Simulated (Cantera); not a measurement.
# Reactions in the system H-Hg-N-O

Standard-state values (1 bar) from the NASA 1993 polynomials, evaluated with Cantera. Values are per mole of reaction as written; species without (g) are pure solids or liquids, kept so even where they would boil at 1 bar.

4 HgO + NH₃(g) → 4 Hg + NO(g) + 3 OH(g)

```
T (K)  ΔH° (kJ)  ΔS° (J/K)  ΔG° (kJ)  log10 K
-----  --------  ---------  --------  -------
300       618.4      592.3     440.7   -76.74
550       616.7      589.6     292.4   -27.77
575       616.0      588.3     277.7   -25.23
600       615.2      586.9     263.0   -22.90
625       614.3      585.5     248.4   -20.76
650       613.4      584.0     233.8   -18.78
675       612.4      582.5     219.2   -16.96
700       611.3      581.0     204.6   -15.27
725       610.3      579.5     190.1   -13.70
750       609.1      578.0     175.7   -12.23
775       608.0      576.4     161.2   -10.87
800       606.8      574.9     146.8    -9.59
```
